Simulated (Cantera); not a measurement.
Thermodynamics of fluorocarbon and chlorocarbon gases, feed C2F6 + H2

A closed system holds: 1 mol C2F6, 2.1 mol H2, equilibrated at 130 Pa.

These are equilibrium values from Cantera (NASA tables, ideal gas, pure condensed phases), not measurements of a reactor. Candidate condensed phases: C, C6H6, C7H8, C8H18; 95 gas species. The feed counts by its element totals alone. Gases not in the tables: C2F6 and larger saturated fluorocarbons. Equilibrium is a limit: real reactors are often held back by kinetics, nucleation or transport.

From 1723 K to 2123 K the condensed part is C(graphite). The main C-bearing gas is CF4 at 1723 K and CF2 at 2123 K.

```json
[
 {"T (K)": "1723", "x HF": "0.897", "x F": "0.00424", "x CF4": "0.0916", "x CF2": "0.00646", "x CF3": "0.000288", "x CF": "3.97e-6", "x H": "6.03e-7", "x C2F2": "6.87e-9", "n C(graphite)": "1.54"},
 {"T (K)": "1773", "x HF": "0.893", "x F": "0.00783", "x CF4": "0.0879", "x CF2": "0.0109", "x CF3": "0.000436", "x CF": "1.02e-5", "x H": "1.03e-6", "x C2F2": "1.75e-8", "n C(graphite)": "1.53"},
 {"T (K)": "1823", "x HF": "0.886", "x F": "0.0139", "x CF4": "0.0821", "x CF2": "0.0177", "x CF3": "0.000630", "x CF": "2.46e-5", "x H": "1.72e-6", "x C2F2": "4.19e-8", "n C(graphite)": "1.52"},
 {"T (K)": "1873", "x HF": "0.875", "x F": "0.0236", "x CF4": "0.0735", "x CF2": "0.0272", "x CF3": "0.000863", "x CF": "5.59e-5", "x H": "2.82e-6", "x C2F2": "9.35e-8", "n C(graphite)": "1.51"},
 {"T (K)": "1923", "x HF": "0.859", "x F": "0.0383", "x CF4": "0.0618", "x CF2": "0.0396", "x CF3": "0.00110", "x CF": "0.000120", "x H": "4.54e-6", "x C2F2": "1.93e-7", "n C(graphite)": "1.50"},
 {"T (K)": "1973", "x HF": "0.838", "x F": "0.0593", "x CF4": "0.0472", "x CF2": "0.0536", "x CF3": "0.00129", "x CF": "0.000240", "x H": "7.29e-6", "x C2F2": "3.65e-7", "n C(graphite)": "1.49"},
 {"T (K)": "2023", "x HF": "0.814", "x F": "0.0863", "x CF4": "0.0315", "x CF2": "0.0662", "x CF3": "0.00133", "x CF": "0.000448", "x H": "1.18e-5", "x C2F2": "6.19e-7", "n C(graphite)": "1.49"},
 {"T (K)": "2073", "x HF": "0.790", "x F": "0.117", "x CF4": "0.0175", "x CF2": "0.0733", "x CF3": "0.00118", "x CF": "0.000772", "x H": "1.96e-5", "x C2F2": "9.26e-7", "n C(graphite)": "1.51"},
 {"T (K)": "2123", "x HF": "0.769", "x F": "0.149", "x CF4": "0.00802", "x CF2": "0.0722", "x CF3": "0.000896", "x CF": "0.00122", "x H": "3.36e-5", "x C2F2": "1.22e-6", "n C(graphite)": "1.55"}
]
```
x: gas mole fraction; n: condensed amount in mol.
